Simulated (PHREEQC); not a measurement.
PHREEQC input (ion-association model, wateq4f.dat):

```
SOLUTION 1
  temp 25
  units mmol/kgw
  pH 7 charge
  F 13.24
  Cs 3.9
  Si 0.69
END
```

Output (species under 1e-10 mol/kgw left out):

```
Initial solution 1.

-----------------------------Solution composition------------------------------

	Elements           Molality       Moles

	Cs                3.900e-03   3.900e-03
	F                 1.324e-02   1.324e-02
	Si                6.900e-04   6.900e-04

----------------------------Description of solution----------------------------

                                       pH  =   2.976      Charge balance
                                       pe  =   4.000
                        Activity of water  =   1.000
                 Ionic strength (mol/kgw)  =   5.726e-03
                       Mass of water (kg)  =   1.000e+00
                 Total alkalinity (eq/kg)  =  -9.340e-03
                       Temperature (°C)  =  25.00
                  Electrical balance (eq)  =  -1.816e-13
 Percent error, 100*(Cat-|An|)/(Cat+|An|)  =  -0.00
                               Iterations  =  17
                                  Total H  = 1.110190e+02
                                  Total O  = 5.550622e+01

----------------------------Distribution of species----------------------------

                                               Log       Log       Log    mole V
   Species          Molality    Activity  Molality  Activity     Gamma  cm³/mol

   H+              1.137e-03   1.057e-03    -2.944    -2.976    -0.032      0.00
   H2O             5.551e+01   9.998e-01     1.744    -0.000     0.000     18.07
Cs            3.900e-03
   Cs+             3.900e-03   3.598e-03    -2.409    -2.444    -0.035     (0)
F             1.324e-02
   HF              5.230e-03   5.236e-03    -2.282    -2.281     0.001     (0)
   F-              3.585e-03   3.303e-03    -2.446    -2.481    -0.036     (0)
   SiF6-2          6.898e-04   5.028e-04    -3.161    -3.299    -0.137     (0)
   HF2-            7.203e-05   6.637e-05    -4.142    -4.178    -0.036     (0)
   H2F2            7.136e-05   7.146e-05    -4.147    -4.146     0.001     (0)
Si            6.900e-04
   SiF6-2          6.898e-04   5.028e-04    -3.161    -3.299    -0.137     (0)
   H4SiO4          2.043e-07   2.046e-07    -6.690    -6.689     0.001     (0)

------------------------------Saturation indices-------------------------------

  Phase               SI** log IAP   log K(298 K,   1 atm)

  Chalcedony       -3.14     -6.69   -3.55  SiO2
  Cristobalite     -3.10     -6.69   -3.59  SiO2
  H2(g)           -13.95    -17.10   -3.15  H2
  H2O(g)           -1.51     -0.00    1.51  H2O
  O2(g)           -55.28    -58.18   -2.89  O2
  Quartz           -2.71     -6.69   -3.98  SiO2
  Silicagel        -3.67     -6.69   -3.02  SiO2
  SiO2(a)          -3.98     -6.69   -2.71  SiO2

**For a gas, SI = log10(fugacity). Fugacity = pressure * phi / 1 atm.
  For ideal gases, phi = 1.
```

Precipitation was switched off in this run. SiF6-2 is the database's only silicon fluoride. Rows of some solids may be left out of the saturation table. The pe isn't typed and stays at its default of 4, so the indices of metals, sulfur and redox gases mean little.
